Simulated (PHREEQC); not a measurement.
PHREEQC input (ion-association model, phreeqc.dat):

```
SOLUTION 1
  temp 25
  units mg/kgw
  pH 3.1
  pe 11.5
  Na 45.2
  K 1.3
  Ca 131
  Mg 317
  Cl 167
  S(6) 1500 as SO4
  Mn(2) 0.784
END
```

Output:

```
Initial solution 1.

-----------------------------Solution composition------------------------------

	Elements           Molality       Moles

	Ca                3.268e-03   3.268e-03
	Cl                4.710e-03   4.710e-03
	K                 3.325e-05   3.325e-05
	Mg                1.304e-02   1.304e-02
	Mn(2)             1.427e-05   1.427e-05
	Na                1.966e-03   1.966e-03
	S(6)              1.561e-02   1.561e-02

----------------------------Description of solution----------------------------

                                       pH  =   3.100
                                       pe  =  11.500
    Specific Conductance (µS/cm,  25°C)  = 2802
                        Density (g/cm³)  =   0.99914
                               Volume (L)  =   1.00303
                        Activity of water  =   0.999
                 Ionic strength (mol/kgw)  =   4.516e-02
                       Mass of water (kg)  =   1.000e+00
                 Total alkalinity (eq/kg)  =  -1.362e-03
                       Temperature (°C)  =  25.00
                  Electrical balance (eq)  =   6.456e-05
 Percent error, 100*(Cat-|An|)/(Cat+|An|)  =   0.13
                               Iterations  =   5
                                  Total H  = 1.110138e+02
                                  Total O  = 5.556868e+01

----------------------------Distribution of species----------------------------

                                               Log       Log       Log    mole V
   Species          Molality    Activity  Molality  Activity     Gamma  cm³/mol

   H+              9.259e-04   7.943e-04    -3.033    -3.100    -0.067      0.00
   OH-             1.556e-11   1.273e-11   -10.808   -10.895    -0.087     -3.89
   H2O             5.551e+01   9.994e-01     1.744    -0.000     0.000     18.07
Ca            3.268e-03
   Ca+2            2.342e-03   1.137e-03    -2.630    -2.944    -0.314    -17.64
   CaSO4           9.210e-04   9.306e-04    -3.036    -3.031     0.005      7.50
   CaHSO4+         5.875e-06   4.859e-06    -5.231    -5.313    -0.082     (0)
   CaOH+           2.870e-13   2.373e-13   -12.542   -12.625    -0.082     (0)
Cl            4.710e-03
   Cl-             4.710e-03   3.867e-03    -2.327    -2.413    -0.086     18.24
   MnCl+           9.490e-08   7.887e-08    -7.023    -7.103    -0.080     -2.97
   MnCl2           1.317e-10   1.331e-10    -9.880    -9.876     0.005     85.89
   MnCl3-          1.706e-13   1.418e-13   -12.768   -12.848    -0.080     43.63
H(0)          8.841e-33
   H2              4.421e-33   4.467e-33   -32.355   -32.350     0.005     28.61
K             3.325e-05
   K+              3.222e-05   2.641e-05    -4.492    -4.578    -0.086      9.16
   KSO4-           1.024e-06   8.544e-07    -5.990    -6.068    -0.079     34.28
Mg            1.304e-02
   Mg+2            8.521e-03   4.229e-03    -2.070    -2.374    -0.304    -21.34
   MgSO4           4.518e-03   4.565e-03    -2.345    -2.341     0.005      5.84
   MgOH+           2.294e-11   1.932e-11   -10.639   -10.714    -0.075     (0)
Mn(2)         1.427e-05
   Mn+2            1.012e-05   5.007e-06    -4.995    -5.300    -0.306    -18.81
   MnSO4           4.057e-06   4.099e-06    -5.392    -5.387     0.005     22.54
   MnCl+           9.490e-08   7.887e-08    -7.023    -7.103    -0.080     -2.97
   MnCl2           1.317e-10   1.331e-10    -9.880    -9.876     0.005     85.89
   MnOH+           1.948e-13   1.619e-13   -12.710   -12.791    -0.080     (0)
   MnCl3-          1.706e-13   1.418e-13   -12.768   -12.848    -0.080     43.63
   Mn(OH)3-        1.902e-31   1.581e-31   -30.721   -30.801    -0.080     (0)
Na            1.966e-03
   Na+             1.922e-03   1.596e-03    -2.716    -2.797    -0.081     -1.23
   NaSO4-          4.415e-05   3.683e-05    -4.355    -4.434    -0.079     15.34
   NaOH            2.012e-24   2.033e-24   -23.696   -23.692     0.005     (0)
O(0)          4.131e-28
   O2              2.065e-28   2.087e-28   -27.685   -27.681     0.005     30.40
S(6)          1.561e-02
   SO4-2           9.691e-03   4.604e-03    -2.014    -2.337    -0.323     15.19
   MgSO4           4.518e-03   4.565e-03    -2.345    -2.341     0.005      5.84
   CaSO4           9.210e-04   9.306e-04    -3.036    -3.031     0.005      7.50
   HSO4-           4.300e-04   3.556e-04    -3.367    -3.449    -0.082     40.44
   NaSO4-          4.415e-05   3.683e-05    -4.355    -4.434    -0.079     15.34
   CaHSO4+         5.875e-06   4.859e-06    -5.231    -5.313    -0.082     (0)
   MnSO4           4.057e-06   4.099e-06    -5.392    -5.387     0.005     22.54
   KSO4-           1.024e-06   8.544e-07    -5.990    -6.068    -0.079     34.28

------------------------------Saturation indices-------------------------------

  Phase               SI** log IAP   log K(298 K,   1 atm)

  Gypsum           -0.70     -5.28   -4.58  CaSO4:2H2O
  H2(g)           -29.25    -32.35   -3.10  H2
  H2O(g)           -1.50     -0.00    1.50  H2O
  Halite           -6.78     -5.21    1.57  NaCl
  Hausmannite     -29.13     31.90   61.03  Mn3O4
  Manganite        -9.84     15.50   25.34  MnOOH
  O2(g)           -24.79    -27.68   -2.89  O2
  Pyrochroite     -14.30      0.90   15.20  Mn(OH)2
  Pyrolusite      -11.28     30.10   41.38  MnO2:H2O
  Sylvite          -7.89     -6.99    0.90  KCl

**For a gas, SI = log10(fugacity). Fugacity = pressure * phi / 1 atm.
  For ideal gases, phi = 1.
```

No solid was allowed to form. Rows of some solids may be left out of the saturation table.
